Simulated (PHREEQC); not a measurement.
Part of a PHREEQC output (ion-association model, wateq4f.dat) (species under 1e-09 mol/kgw left out):

```
Initial solution 1.

-----------------------------Solution composition------------------------------

	Elements           Molality       Moles

	Cl                1.090e-03   1.090e-03
	Cu(2)             1.100e-03   1.100e-03
	Fe(3)             4.000e-05   4.000e-05
	N(5)              2.200e-03   2.200e-03

----------------------------Description of solution----------------------------

                                       pH  =   3.021      Charge balance
                                       pe  =   4.000
                        Activity of water  =   1.000
                 Ionic strength (mol/kgw)  =   4.418e-03
                       Mass of water (kg)  =   1.000e+00
                 Total alkalinity (eq/kg)  =  -1.050e-03
                       Temperature (°C)  =  35.00
                  Electrical balance (eq)  =   4.312e-14
 Percent error, 100*(Cat-|An|)/(Cat+|An|)  =   0.00
                               Iterations  =   9
                                  Total H  = 1.110135e+02
                                  Total O  = 5.551286e+01

----------------------------Distribution of species----------------------------

                                               Log       Log       Log    mole V
   Species          Molality    Activity  Molality  Activity     Gamma  cm³/mol

   H+              1.018e-03   9.522e-04    -2.992    -3.021    -0.029      0.00
   H2O             5.551e+01   9.999e-01     1.744    -0.000     0.000     18.12
Cl            1.090e-03
   Cl-             1.086e-03   1.009e-03    -2.964    -2.996    -0.032     (0)
   CuCl+           3.883e-06   3.610e-06    -5.411    -5.443    -0.032     (0)
   FeCl+2          9.070e-08   6.811e-08    -7.042    -7.167    -0.124     (0)
   CuCl2           2.169e-09   2.172e-09    -8.664    -8.663     0.000     (0)
Cu(2)         1.100e-03
   Cu+2            1.096e-03   8.277e-04    -2.960    -3.082    -0.122     (0)
   CuCl+           3.883e-06   3.610e-06    -5.411    -5.443    -0.032     (0)
   CuOH+           9.350e-09   8.691e-09    -8.029    -8.061    -0.032     (0)
   CuCl2           2.169e-09   2.172e-09    -8.664    -8.663     0.000     (0)
Fe(3)         4.000e-05
   FeOH+2          2.625e-05   1.971e-05    -4.581    -4.705    -0.124     (0)
   Fe(OH)2+        1.062e-05   9.893e-06    -4.974    -5.005    -0.031     (0)
   Fe+3            2.989e-06   1.645e-06    -5.524    -5.784    -0.259     (0)
   FeCl+2          9.070e-08   6.811e-08    -7.042    -7.167    -0.124     (0)
   Fe2(OH)2+4      2.252e-08   7.012e-09    -7.647    -8.154    -0.507     (0)
   Fe(OH)3         2.038e-09   2.040e-09    -8.691    -8.690     0.000     (0)
N(5)          2.200e-03
   NO3-            2.200e-03   2.042e-03    -2.658    -2.690    -0.032     (0)

------------------------------Saturation indices-------------------------------

  Phase               SI** log IAP   log K(308 K,   1 atm)

  Atacamite        -6.99     -0.10    6.90  Cu2(OH)3Cl
  Cu(OH)2          -5.32      2.96    8.28  Cu(OH)2
  Cu2(OH)3NO3      -8.62      0.21    8.83  Cu2(OH)3NO3
  Fe(OH)2.7Cl.3     4.51      1.47   -3.04  Fe(OH)2.7Cl0.3
  Fe(OH)3(a)       -1.61      3.28    4.89  Fe(OH)3
  Goethite          4.62      3.28   -1.34  FeOOH
  H2(g)           -14.04    -17.23   -3.19  H2
  H2O(g)           -1.26     -0.00    1.26  H2O
  Hematite         11.30      6.56   -4.74  Fe2O3
  Maghemite         0.17      6.56    6.39  Fe2O3
  Melanothallite  -12.51     -9.07    3.44  CuCl2
  O2(g)           -51.83    -54.79   -2.96  O2
  Tenorite         -4.30      2.96    7.26  CuO

**For a gas, SI = log10(fugacity). Fugacity = pressure * phi / 1 atm.
  For ideal gases, phi = 1.
```

Q: What share of the Fe does its main species hold, and what mean charge does dissolved Fe carry?

A: FeOH+2 holds 66 % of the Fe; over all its species the charge per Fe is 1.81.

No solid was allowed to form. The solution is supersaturated, for example in Hematite (slow to form), Goethite (slow to form), so a real one may precipitate; this is no full list. Rows of some solids may be left out of the saturation table. The pe isn't typed and stays at its default of 4, so the indices of metals, sulfur and redox gases mean little. Solids whose constants lack an enthalpy keep their 25 °C log K in the table.
